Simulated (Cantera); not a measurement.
What does this Cantera script print?

```python
import numpy as np
import cantera as ct

gas = ct.Solution("gri30.yaml")


def delay(T, t_max=10):
    gas.TPX = T, 1000000, {'C2H4': 1, 'O2': 4.92, 'N2': 18.5}
    reactor = ct.IdealGasConstPressureReactor(gas, clone=False)
    net = ct.ReactorNet([reactor])
    net.rtol, net.atol = 1e-8, 1e-16
    while net.time < t_max:
        t_old, T_old = net.time, reactor.T
        net.step()
        if reactor.T > T + 400:  # ignition: a rise of 400 K
            return t_old + (T + 400 - T_old) / (reactor.T - T_old) * (net.time - t_old)
    return np.nan


taus = []
for T in [1450, 1525, 1600, 1675, 1750]:
    taus.append(delay(T))
    print(f"T0 = {T:6g} K   tau = {taus[-1]:.4e} s")

# d ln(tau) / d ln(k), from doubling and halving each rate constant
T, sens = 1750, []
for i in range(gas.n_reactions):
    gas.set_multiplier(2.0, i)
    up = delay(T)
    gas.set_multiplier(0.5, i)
    down = delay(T)
    gas.set_multiplier(1.0, i)
    sens.append((np.log(up / down) / np.log(4.0), gas.reaction(i).equation))
sens.sort(key=lambda x: -abs(x[0]))
print(f"sensitivities at {T} K")
for s, eq in sens[:10]:
    print(f"{s:8.3f}  {eq}")
```

It prints:

```
T0 =   1450 K   tau = 9.9666e-06 s
T0 =   1525 K   tau = 5.6338e-06 s
T0 =   1600 K   tau = 3.7252e-06 s
T0 =   1675 K   tau = 2.6835e-06 s
T0 =   1750 K   tau = 2.0401e-06 s
sensitivities at 1750 K
  -0.383  C2H3 + O2 <=> CH2CHO + O
  -0.364  H + O2 <=> O + OH
  -0.343  C2H4 + O <=> CH2CHO + H
   0.238  C2H4 + O <=> CH3 + HCO
  -0.196  C2H4 + OH <=> C2H3 + H2O
   0.194  C2H3 + O2 <=> CH2O + HCO
  -0.170  HCO + M <=> CO + H + M
   0.150  HCO + O2 <=> CO + HO2
  -0.078  CH2CO + H (+M) <=> CH2CHO (+M)
  -0.071  C2H3 + H (+M) <=> C2H4 (+M)
```

Detailed kinetics in Cantera: GRI-Mech 3.0 (53 species, 325 reactions). GRI-Mech 3.0 was tuned for natural gas; its chemistry of ethylene as a main component is partial and can be far from experiment.
